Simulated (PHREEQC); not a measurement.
2.6 g of hydrous ferric oxide (600 m²/g; 0.2 weak and 0.005 strong sites per Fe, Dzombak-Morel constants, diffuse double layer) in 1 kg of water with 0.05 mol/kgw of an inert sodium salt and 0.00078 mol/kgw SrCl2, at 25 °C; the pH is set by adding NaOH or the inert anion's acid. Oxygen alone is held at its pressure in air (log pO2 = -0.68). No CO2 enters from the air. Nothing may precipitate in this run.

Base run: PHREEQC, ion-association model, wateq4f.dat. Each further column changes one thing. The table gives surface potential ψ (mV).

```csv
pH,base,background salt from 0.05 to 0.005 mol/kgw,oxide from 2.6 to 13 g/kgw,0.0048 mol/kgw Ag2SO4 added
3,167,204,162,74
4,158,186,155,73
5,134,154,133,(withheld)
6,99,112,98,56
7,56,62,56,(withheld)
8,10,12,9,3
9,-33,-35,-40,(withheld)
10,-76,-85,-86,-20
11,-115,-131,-123,(withheld)
```

Problem. Complete the blanks.

Solution. 
- 5, 0.0048 mol/kgw Ag2SO4 added: 69
- 7, 0.0048 mol/kgw Ag2SO4 added: 35
- 9, 0.0048 mol/kgw Ag2SO4 added: -18
- 11, 0.0048 mol/kgw Ag2SO4 added: -21

The oxide is taken as insoluble; below pH 4 it would dissolve. In at least one series the solution becomes supersaturated in solids that the run did not let form, among them Celestite, Cerargyrite, Ag2O.
